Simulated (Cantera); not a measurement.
What does this Cantera script print?

```python
import numpy as np
import cantera as ct

gas_names = """
    C CF CF2 CF3 CF4 CH CHF3 CH2 CH2F2 CH3 CH3F CH4 C2 C2F2 C2F4 C2H C2HF C2H2,acetylene C2H2,vinylidene
    C2H3,vinyl C2H4 C2H5 C2H6 C3 C3H3,propargyl C3H4,allene C3H4,propyne C3H4,cyclo- C3H5,allyl
    C3H6,propylene C3H6,cyclo- C3H7,n-propyl C3H7,i-propyl C3H8 C4 C4H2 C4H4,1,3-cyclo- C4H6,butadiene
    C4H6,2-butyne C4H6,cyclo- C4H8,1-butene C4H8,cis2-buten C4H8,tr2-butene C4H8,isobutene C4H8,cyclo-
    C4H9,n-butyl C4H9,i-butyl C4H9,s-butyl C4H9,t-butyl C4H10,isobutane C4H10,n-butane C5 C5H6,1,3cyclo-
    C5H8,cyclo- C5H10,1-pentene C5H10,cyclo- C5H11,pentyl C5H11,t-pentyl C5H12,n-pentane C5H12,i-pentane
    CH3C(CH3)2CH3 C6H2 C6H5,phenyl C6H6 C6H10,cyclo- C6H12,1-hexene C6H12,cyclo- C6H13,n-hexyl
    C7H7,benzyl C7H8 C7H14,1-heptene C7H15,n-heptyl C7H16,n-heptane C8H8,styrene C8H10,ethylbenz
    C8H16,1-octene C8H17,n-octyl C8H18,isooctane C8H18,n-octane C9H19,n-nonyl C10H8,naphthale
    C10H21,n-decyl C12H9,o-bipheny C12H10,bipheny F F2 H HF H2 H2F2 H3F3 H4F4 H5F5 H6F6 H7F7
""".split()
cond_names = """
    C(gr) C6H6(L) C7H8(L) C8H18(L),n-octa
""".split()


def load(file, names, dense=False):
    # The tables refer to 1 bar. Condensed volumes are neglected.
    table = {s.name: s for s in ct.Species.list_from_file(file)}
    out = []
    for n in names:
        d = dict(table[n].input_data)
        d["thermo"] = dict(d["thermo"], **{"reference-pressure": 1e5})
        if dense:
            d["equation-of-state"] = {"model": "constant-volume", "density": "1e6 g/cm^3"}
        out.append(ct.Species.from_dict(d))
    return out


gas = ct.Solution(thermo="ideal-gas", species=load("nasa_gas.yaml", gas_names))
cond = {s.name: ct.Solution(thermo="fixed-stoichiometry", species=[s], name=s.name)
        for s in load("nasa_condensed.yaml", cond_names, dense=True)}
atoms = {
    'c-C4F8': {'C': 4, 'F': 8},
    'H2': {'H': 2},
}
top_T = {'C(gr)': 4500}  # K; cautious upper limits of use, not melting points


def equilibrate(T, P, feed):
    n = {}
    for name, mol in feed.items():
        for a, k in atoms[name].items():
            n[a] = n.get(a, 0.0) + k * mol
    gas.TPX = T, P, n
    mass = sum(n.values()) * gas.mean_molecular_weight
    gas.equilibrate("TP")
    valid = [c for c in cond.values() if c.min_temp <= T <= top_T.get(c.name, c.max_temp)]
    mix = ct.Mixture([(gas, mass / gas.mean_molecular_weight)] + [(c, 0.0) for c in valid])
    mix.T, mix.P = T, P
    mix.equilibrate("TP", solver="vcs", rtol=1e-11, max_steps=5000)
    return mix


results = []
P = 1000  # Pa
for T in [2800, 2850, 2900, 2950, 3000, 3050, 3100, 3150, 3200, 3250, 3300]:
    for m in [0.73, 1.2, 2, 3.4, 5.6, 9.4, 16]:
        feed = {'c-C4F8': 1, 'H2': m}  # mol
        mix = equilibrate(T, P, feed)
        results.append((T, P, feed, dict(zip(mix.species_names, mix.species_moles))))

for T, P, feed, n in results:
    print(f"{T:7g} {feed['H2']:10.4g}  " + (" + ".join(c for c in cond_names if n.get(c, 0) > 1e-12) or "gas only"))
```

Output:

```
   2800       0.73  C(gr)
   2800        1.2  C(gr)
   2800          2  C(gr)
   2800        3.4  C(gr)
   2800        5.6  C(gr)
   2800        9.4  C(gr)
   2800         16  C(gr)
   2850       0.73  C(gr)
   2850        1.2  C(gr)
   2850          2  C(gr)
   2850        3.4  C(gr)
   2850        5.6  C(gr)
   2850        9.4  C(gr)
   2850         16  C(gr)
   2900       0.73  C(gr)
   2900        1.2  C(gr)
   2900          2  C(gr)
   2900        3.4  C(gr)
   2900        5.6  C(gr)
   2900        9.4  C(gr)
   2900         16  C(gr)
   2950       0.73  C(gr)
   2950        1.2  C(gr)
   2950          2  C(gr)
   2950        3.4  C(gr)
   2950        5.6  C(gr)
   2950        9.4  C(gr)
   2950         16  C(gr)
   3000       0.73  C(gr)
   3000        1.2  C(gr)
   3000          2  C(gr)
   3000        3.4  C(gr)
   3000        5.6  C(gr)
   3000        9.4  C(gr)
   3000         16  gas only
   3050       0.73  C(gr)
   3050        1.2  C(gr)
   3050          2  C(gr)
   3050        3.4  C(gr)
   3050        5.6  C(gr)
   3050        9.4  C(gr)
   3050         16  gas only
   3100       0.73  C(gr)
   3100        1.2  C(gr)
   3100          2  C(gr)
   3100        3.4  C(gr)
   3100        5.6  gas only
   3100        9.4  gas only
   3100         16  gas only
   3150       0.73  gas only
   3150        1.2  gas only
   3150          2  gas only
   3150        3.4  gas only
   3150        5.6  gas only
   3150        9.4  gas only
   3150         16  gas only
   3200       0.73  gas only
   3200        1.2  gas only
   3200          2  gas only
   3200        3.4  gas only
   3200        5.6  gas only
   3200        9.4  gas only
   3200         16  gas only
   3250       0.73  gas only
   3250        1.2  gas only
   3250          2  gas only
   3250        3.4  gas only
   3250        5.6  gas only
   3250        9.4  gas only
   3250         16  gas only
   3300       0.73  gas only
   3300        1.2  gas only
   3300          2  gas only
   3300        3.4  gas only
   3300        5.6  gas only
   3300        9.4  gas only
   3300         16  gas only
```

Method: chemical equilibrium by Gibbs-energy minimisation in Cantera with the NASA 1993 tables (ideal gas, pure condensed phases). The feed counts by its element totals alone.
